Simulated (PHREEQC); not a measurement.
1.5 mol of Pyrite (FeS2) reacts with 1 kg of water holding 0.0014 mol MgCl2 and 0.00025 mol NaHCO3 at 25 °C by the database's rate law, with log area -0.3 (m² per mol), exponents 0.67, 0.5 (O2) and -0.11 (H+). Oxygen alone is held at its pressure in air (log pO2 = -0.68). The system is closed to CO2. Only these solids could form: Goethite, Halite.

Base run: PHREEQC, ion-association model, phreeqc.dat. Each further column changes one thing. The table gives pH.

```tsv
time (s)	base	surface area ten times larger
2000	7.83	7.02
3170	7.72	6.79
7960	7.41	6.21
12600	7.22	5.67
20000	7.02	4.41
50200	6.54	3.57
79600	6.21	3.33
200000	4.41	2.92
317000	3.88	2.74
502000	3.57	2.56
1260000	3.12	2.23
2000000	2.92	2.07
```
